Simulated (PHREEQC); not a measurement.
0.18 mol of Pyrite (FeS2) reacts with 1 kg of water holding 0.0051 mol NaOH and 0.012 mol HCl at 25 °C by the database's rate law, with log area 2 (m² per mol), exponents 0.67, 0.5 (O2) and -0.11 (H+). Oxygen is held at 0.21 atm. The system is closed to CO2. No other solid was allowed to form.

Computed with PHREEQC (ion-association model, phreeqc.dat).

```csv
time (s),pH,dissolved Fe (mol/kgw),dissolved S (mol/kgw)
250000,2.17,0.000815,0.00163
500000,[?],0.00162,0.00324
750000,[?],0.00242,0.00484
1000000,2.10,0.00321,0.00642
1250000,2.08,0.00399,0.00799
1500000,2.06,0.00477,0.00954
1750000,[?],0.00554,0.0111
2000000,2.03,0.00631,0.0126
2250000,2.01,0.00706,0.0141
2500000,2.00,0.00782,0.0156
2750000,1.98,0.00857,0.0171
3000000,[?],0.00931,0.0186
3250000,1.96,0.0100,0.0201
3500000,[?],0.0108,0.0216
3750000,[?],0.0115,0.0230
4000000,1.93,0.0122,0.0245
```

### Question
What belongs in the gaps?

### Answer

- 500000, pH: 2.15
- 750000, pH: 2.12
- 1750000, pH: 2.04
- 3000000, pH: 1.97
- 3500000, pH: 1.95
- 3750000, pH: 1.94

Complexes and solids missing from the database can't appear.
